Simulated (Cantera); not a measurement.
## Adiabatic ignition

An adiabatic, constant-volume homogeneous reactor starts with 17.8 % CH4, 16.9 % O2, 57.5 % N2, 7.81 % CO2, equivalence ratio 2.1, at 1600 K and 0.642 atm.

Detailed kinetics in Cantera: GRI-Mech 3.0 (53 species, 325 reactions).

| t (s) | T (K) | P (bar) | x CH4 | x O2 | x H2O2 | x H2O | x CH2O |
|---|---|---|---|---|---|---|---|
| 6.00e-6 | 1600 | 0.650 | 0.178 | 0.169 | 3.42e-8 | 7.49e-7 | 8.43e-8 |
| 1.66e-5 | 1600 | 0.650 | 0.178 | 0.169 | 1.30e-7 | 3.25e-6 | 7.41e-7 |
| 4.58e-5 | 1600 | 0.650 | 0.177 | 0.169 | 3.22e-7 | 1.85e-5 | 7.15e-6 |
| 0.000126 | 1600 | 0.650 | 0.177 | 0.169 | 4.45e-7 | 0.000133 | 7.46e-5 |
| 0.000349 | 1604 | 0.652 | 0.175 | 0.168 | 1.05e-6 | 0.00127 | 0.000702 |
| 0.000964 | 2713 | 1.32 | 2.25e-10 | 0.000121 | 1.91e-8 | 0.161 | 1.43e-8 |
| 0.00266 | 2672 | 1.30 | 6.39e-12 | 0.000206 | 2.59e-8 | 0.159 | 1.19e-8 |
| 0.00735 | 2671 | 1.30 | 6.45e-12 | 0.000204 | 2.57e-8 | 0.159 | 1.19e-8 |
| 0.0203 | 2671 | 1.30 | 6.45e-12 | 0.000204 | 2.57e-8 | 0.159 | 1.19e-8 |
| 0.0560 | 2671 | 1.30 | 6.45e-12 | 0.000204 | 2.57e-8 | 0.159 | 1.19e-8 |
| 0.155 | 2671 | 1.30 | 6.45e-12 | 0.000204 | 2.57e-8 | 0.159 | 1.19e-8 |
| 0.427 | 2671 | 1.30 | 6.45e-12 | 0.000204 | 2.57e-8 | 0.159 | 1.19e-8 |
| 1.18 | 2671 | 1.30 | 6.45e-12 | 0.000204 | 2.57e-8 | 0.159 | 1.19e-8 |
| 3.26 | 2671 | 1.30 | 6.45e-12 | 0.000204 | 2.57e-8 | 0.159 | 1.19e-8 |
| 9.00 | 2671 | 1.30 | 6.45e-12 | 0.000204 | 2.57e-8 | 0.159 | 1.19e-8 |
x: mole fraction; the columns are a selection and need not sum to one.

```yaml
time_of_steepest_temperature_rise: 0.830 ms
temperature at 9.00 s: 2671 K
equilibrium_temperature: 2671 K
x(CH4) at 9.00 s: 6.45e-12 (gas-phase equilibrium 7.32e-12)
x(O2) at 9.00 s: 0.000204 (gas-phase equilibrium 0.000204)
x(H2O2) at 9.00 s: 2.57e-8 (gas-phase equilibrium 2.57e-8)
```
